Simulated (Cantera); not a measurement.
Cantera run:

```python
import numpy as np
import cantera as ct

gas_names = """
    H NO2 NH3 NbO2
""".split()
cond_names = """
    NbO(s) NbO(L)
""".split()


def load(file, names, dense=False):
    # The tables refer to 1 bar. Condensed volumes are neglected.
    table = {s.name: s for s in ct.Species.list_from_file(file)}
    out = []
    for n in names:
        d = dict(table[n].input_data)
        d["thermo"] = dict(d["thermo"], **{"reference-pressure": 1e5})
        if dense:
            d["equation-of-state"] = {"model": "constant-volume", "density": "1e6 g/cm^3"}
        out.append(ct.Species.from_dict(d))
    return out


species = {s.name: s for s in load("nasa_gas.yaml", gas_names) + load("nasa_condensed.yaml", cond_names)}
# Each term lists the table entries of one substance; the one whose range holds T is used.
reactions = {
    '3 H(g) + 2 NbO + NO2(g) = NH3(g) + 2 NbO2(g)':
        [(-3, ['H']), (-2, ['NbO(s)', 'NbO(L)']), (-1, ['NO2']), (1, ['NH3']), (2, ['NbO2'])],
}


def pick(names, T):
    return next(species[n] for n in names if species[n].thermo.min_temp <= T <= species[n].thermo.max_temp)


results = []
for label, terms in reactions.items():
    print(label)
    print("     T/K   dH/kJ  dS/(J/K)   dG/kJ   log10 K")
    for T in [300, 623, 673, 723, 773, 823, 873, 923, 973, 1023, 1073, 1123]:
        used = [(nu, pick(names, T)) for nu, names in terms]
        dH = sum(nu * s.thermo.h(T) for nu, s in used) / 1e6
        dS = sum(nu * s.thermo.s(T) for nu, s in used) / 1e3
        dG = dH - T * dS / 1e3
        logK = -dG * 1e6 / (ct.gas_constant * T * np.log(10))
        results.append((label, T, dH, dS, dG, logK, [s.name for _, s in used]))
        print(f"{T:8g} {dH:8.1f} {dS:8.1f} {dG:8.1f} {logK:8.2f}")
```

Result:

```
3 H(g) + 2 NbO + NO2(g) = NH3(g) + 2 NbO2(g)
     T/K   dH/kJ  dS/(J/K)   dG/kJ   log10 K
     300   -294.9     61.8   -313.5    54.58
     623   -313.0     20.8   -325.9    27.32
     673   -315.6     16.7   -326.8    25.37
     723   -318.2     12.9   -327.6    23.67
     773   -320.8      9.5   -328.1    22.17
     823   -323.4      6.2   -328.5    20.85
     873   -325.9      3.2   -328.8    19.67
     923   -328.5      0.4   -328.8    18.61
     973   -331.1     -2.3   -328.8    17.65
    1023   -333.6     -4.9   -328.6    16.78
    1073   -336.1     -7.3   -328.3    15.98
    1123   -338.6     -9.6   -327.9    15.25
```

Source: NASA polynomial tables (part measured, part estimated), evaluated in Cantera. NbO: taken at fixed stoichiometry. Condensed species are held in their standard states even where they would react or evaporate.
